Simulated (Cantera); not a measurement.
Dilute partial oxidation

A perfectly stirred reactor is fed with 0.368 % C2H4, 0.258 % O2, 99.4 % N2, at 1.10 bar; it is held at 1300 K, and followed from long to short residence time.

Computed with Cantera and GRI-Mech 3.0 (53 species, 325 reactions). GRI-Mech 3.0 was tuned for natural gas; its chemistry of ethylene as a main component is partial and can be far from experiment. GRI-Mech 3.0 stops at C3 and has no aromatics, soot or wall deposition, so with more carbon than oxygen in the feed, carbon stays in small species such as C2H2 where larger ones or solid carbon would form.

```json
[
 {"τ (s)": "1.6", "x C2H4": "0.000156", "x O2": "0.000140", "x H2": "0.00282", "x OH": "2.66e-8", "x C2H": "6.82e-10", "x CH2": "8.75e-9"},
 {"τ (s)": "0.90", "x C2H4": "0.000197", "x O2": "0.000176", "x H2": "0.00280", "x OH": "3.99e-8", "x C2H": "9.36e-10", "x CH2": "1.44e-8"},
 {"τ (s)": "0.51", "x C2H4": "0.000248", "x O2": "0.000220", "x H2": "0.00278", "x OH": "6.00e-8", "x C2H": "1.28e-9", "x CH2": "2.33e-8"},
 {"τ (s)": "0.29", "x C2H4": "0.000314", "x O2": "0.000273", "x H2": "0.00274", "x OH": "9.02e-8", "x C2H": "1.73e-9", "x CH2": "3.69e-8"},
 {"τ (s)": "0.17", "x C2H4": "0.000394", "x O2": "0.000336", "x H2": "0.00270", "x OH": "1.33e-7", "x C2H": "2.29e-9", "x CH2": "5.60e-8"},
 {"τ (s)": "0.096", "x C2H4": "0.000502", "x O2": "0.000419", "x H2": "0.00264", "x OH": "2.01e-7", "x C2H": "3.07e-9", "x CH2": "8.50e-8"},
 {"τ (s)": "0.055", "x C2H4": "0.000638", "x O2": "0.000519", "x H2": "0.00255", "x OH": "3.01e-7", "x C2H": "4.03e-9", "x CH2": "1.24e-7"},
 {"τ (s)": "0.032", "x C2H4": "0.000803", "x O2": "0.000638", "x H2": "0.00243", "x OH": "4.42e-7", "x C2H": "5.18e-9", "x CH2": "1.72e-7"},
 {"τ (s)": "0.018", "x C2H4": "0.00102", "x O2": "0.000792", "x H2": "0.00226", "x OH": "6.59e-7", "x C2H": "6.64e-9", "x CH2": "2.34e-7"},
 {"τ (s)": "0.010", "x C2H4": "0.00128", "x O2": "0.000981", "x H2": "0.00204", "x OH": "9.75e-7", "x C2H": "8.34e-9", "x CH2": "3.04e-7"},
 {"τ (s)": "0.0059", "x C2H4": "0.00155", "x O2": "0.00118", "x H2": "0.00180", "x OH": "1.36e-6", "x C2H": "9.92e-9", "x CH2": "3.68e-7"}
]
```
x: mole fraction; the columns are a selection and need not sum to one.
